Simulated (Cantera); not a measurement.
An adiabatic, constant-volume homogeneous reactor starts with C₂H₄ : O₂ : N₂ = 1 : 2 : 15.4 (molar parts), equivalence ratio 1.5, at 1775 K and 1.80 bar.

Model: GRI-Mech 3.0 (53 species, 325 reactions), integrated in Cantera. GRI-Mech 3.0 was tuned for natural gas; its chemistry of ethylene as a main component is partial and can be far from experiment.

Problem. Predict: time of steepest temperature rise; temperature at 0.500 s; equilibrium temperature; x(O₂) at 0.500 s; x(HCN) at 0.500 s; x(CO) at 0.500 s; x(HO₂) at 0.500 s.

Solution. 
```json
{
 "time_of_steepest_temperature_rise": "10.7 µs",
 "temperature at 0.500 s": "2902 K",
 "equilibrium_temperature": "2902 K",
 "x(O₂) at 0.500 s": "0.00148 (gas-phase equilibrium 0.00148)",
 "x(HCN) at 0.500 s": "3.63e-8 (gas-phase equilibrium 3.63e-8)",
 "x(CO) at 0.500 s": "0.0784 (gas-phase equilibrium 0.0784)",
 "x(HO₂) at 0.500 s": "9.06e-7 (gas-phase equilibrium 9.06e-7)"
}
```
